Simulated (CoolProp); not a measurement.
A simple Rankine cycle with diethyl ether: condensing at 315.15 K, boiler at 0.516 MPa, turbine inlet 378.1 K, turbine efficiency 0.85, pump efficiency 0.7, no recuperator. Each further row changes one setting.

Computed with CoolProp (reference Helmholtz-energy equation of state, Thol 2014).

| case | thermal efficiency (%) | net work (kJ/kg) | heat in (kJ/kg) | turbine exit temperature (K) | volume ratio over the turbine |
|---|---|---|---|---|---|
| as stated | [?] | 42.9 | 453 | 347.6 | [?] |
| turbine inlet 398.1 K | 9.3 | [?] | [?] | [?] | 3.88 |
| condensing temperature 307.15 K | 10.9 | 51.5 | 472 | 342.1 | [?] |
| boiler pressure 0.361 MPa | 7.2 | 32.9 | 460 | 356.4 | 2.71 |
| turbine efficiency 0.75 | 8.3 | 37.8 | 453 | 350.3 | 3.96 |

### Question
Complete the blanks.

### Answer

- as stated, thermal efficiency (%): 9.5
- as stated, volume ratio over the turbine: 3.92
- turbine inlet 398.1 K, net work (kJ/kg): 46.0
- turbine inlet 398.1 K, heat in (kJ/kg): 495
- turbine inlet 398.1 K, turbine exit temperature (K): 368.0
- condensing temperature 307.15 K, volume ratio over the turbine: 5.13
